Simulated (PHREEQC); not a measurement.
H2SO4 is added in steps, without added water, to 1 kg of water holding 4.4 mol/kgw NaOH, 0.11 mol/kgw MgSO4 and 0.13 mol/kgw KBr, at 20 °C. The system is closed to CO2. Solids allowed: Arcanite, Bloedite, Brucite, Epsomite, Glaserite, Hexahydrite, Kieserite, Leonite, Mirabilite, Misenite, Schoenite, Thenardite. Others were left out.

Base run: PHREEQC, Pitzer model, pitzer.dat. Each further column changes one thing. The table gives pH.

```
H2SO4 added (mol)   base  NaOH left out  KBr from 0.13 to 0.195 mol/kgw  MgSO4 from 0.11 to 0.165 mol/kgw  no solid may form
-----------------  -----  -------------  ------------------------------  --------------------------------  -----------------
0                  14.92           6.90                           14.93                             14.90              14.94
0.3594             14.76           0.49                           14.77                             14.74              14.78
0.7906             14.55           0.03                           14.55                             14.52              14.58
1.15               14.35          -0.22                           14.35                             14.32              14.37
1.509              14.10          -0.43                           14.10                             14.05              14.11
1.941              13.45          -0.66                           13.45                             13.24              13.55
2.3                 1.53          -0.84                            1.53                              1.52               1.62
```

In brines, pH and single-ion activities rest on the MacInnes convention. In at least one series the solution becomes supersaturated in solids that the run did not let form, among them Brucite, Mirabilite. Solids allowed in the column 'NaOH left out': Arcanite, Brucite, Epsomite, Hexahydrite, Kieserite, Leonite, Misenite, Schoenite.
